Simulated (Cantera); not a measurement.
Cantera with NASA thermochemical tables; ideal gases at 1 bar, condensed phases pure. Values are per mole of reaction as written; species without (g) are pure solids or liquids, kept so even where they would boil at 1 bar.

Problem. Between 300 and 998 K, where is each reaction favourable under standard conditions?
- Hg(g) + NO₂(g) ⇌ NO(g) + HgO

Solution. 
- Hg(g) + NO₂(g) ⇌ NO(g) + HgO: ΔG° is -55 kJ at 300 K and 30 kJ at 998 K; it changes sign between 300 and 923 K. ΔH° is -82 kJ and ΔS° -112 J/K at 998 K.
